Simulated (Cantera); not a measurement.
Standard-state values (1 bar) from the NASA 1993 polynomials, evaluated with Cantera. Values are per mole of reaction as written; species without (g) are pure solids or liquids, kept so even where they would boil at 1 bar. ZrN: taken at fixed stoichiometry.

Problem. Between 300 and 1373 K, where is each reaction favourable under standard conditions?
- 3 Zr + 3 NO₂(g) = 3 ZrN + 2 O₃(g)

Solution. 
- 3 Zr + 3 NO₂(g) = 3 ZrN + 2 O₃(g): ΔG° is -842 kJ at 300 K and -602 kJ at 1373 K; it stays negative (K > 1). ΔH° is -903 kJ and ΔS° -219 J/K at 1373 K.
